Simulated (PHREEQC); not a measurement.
Part of a PHREEQC output (ion-association model, wateq4f.dat) (species under 1e-09 mol/kgw left out):

```
Initial solution 1.

-----------------------------Solution composition------------------------------

	Elements           Molality       Moles

	C(4)              5.000e-04   5.000e-04
	Na                5.000e-04   5.000e-04
	Se(4)             2.600e-03   2.600e-03

----------------------------Description of solution----------------------------

                                       pH  =   2.962      Charge balance
                                       pe  =   4.000
                        Activity of water  =   1.000
                 Ionic strength (mol/kgw)  =   1.639e-03
                       Mass of water (kg)  =   1.000e+00
                 Total alkalinity (eq/kg)  =  -4.700e-03
                       Total CO2 (mol/kg)  =   5.000e-04
                       Temperature (°C)  =  20.00
                  Electrical balance (eq)  =   2.475e-15
 Percent error, 100*(Cat-|An|)/(Cat+|An|)  =   0.00
                               Iterations  =   8
                                  Total H  = 1.110171e+02
                                  Total O  = 5.551502e+01

----------------------------Distribution of species----------------------------

                                               Log       Log       Log    mole V
   Species          Molality    Activity  Molality  Activity     Gamma  cm³/mol

   H+              1.139e-03   1.092e-03    -2.944    -2.962    -0.018      0.00
   H2O             5.551e+01   9.999e-01     1.744    -0.000     0.000     18.05
C(4)          5.000e-04
   CO2             4.998e-04   5.000e-04    -3.301    -3.301     0.000     (0)
   HCO3-           1.986e-07   1.901e-07    -6.702    -6.721    -0.019     (0)
Na            5.000e-04
   Na+             5.000e-04   4.782e-04    -3.301    -3.320    -0.019     (0)
Se(4)         2.600e-03
   HSeO3-          1.638e-03   1.567e-03    -2.786    -2.805    -0.019     (0)
   H2SeO3          9.615e-04   9.619e-04    -3.017    -3.017     0.000     (0)
   SeO3-2          5.428e-09   4.538e-09    -8.265    -8.343    -0.078     (0)

------------------------------Saturation indices-------------------------------

  Phase               SI** log IAP   log K(293 K,   1 atm)

  CO2(g)           -1.89     -3.30   -1.41  CO2
  H2(g)           -13.92    -17.05   -3.13  H2
  H2O(g)           -1.64     -0.00    1.64  H2O
  Nahcolite        -9.45    -10.04   -0.59  NaHCO3
  Natron          -19.27    -20.78   -1.51  Na2CO3:10H2O
  O2(g)           -57.06    -59.92   -2.85  O2
  SeO2             -5.89    -14.27   -8.38  SeO2
  Thermonatrite   -20.94    -20.78    0.16  Na2CO3:H2O
  Trona           -30.25    -30.82   -0.57  NaHCO3:Na2CO3:2H2O

**For a gas, SI = log10(fugacity). Fugacity = pressure * phi / 1 atm.
  For ideal gases, phi = 1.
```

Problem. What share of the Se does its main species hold, and what mean charge does dissolved Se carry?

Solution. HSeO3- holds 63 % of the Se; over all its species the charge per Se is -0.63.

Precipitation was switched off in this run. Complexes and solids missing from the database can't appear. Rows of some solids may be left out of the saturation table. The pe isn't typed and stays at its default of 4, so the indices of metals, sulfur and redox gases mean little.
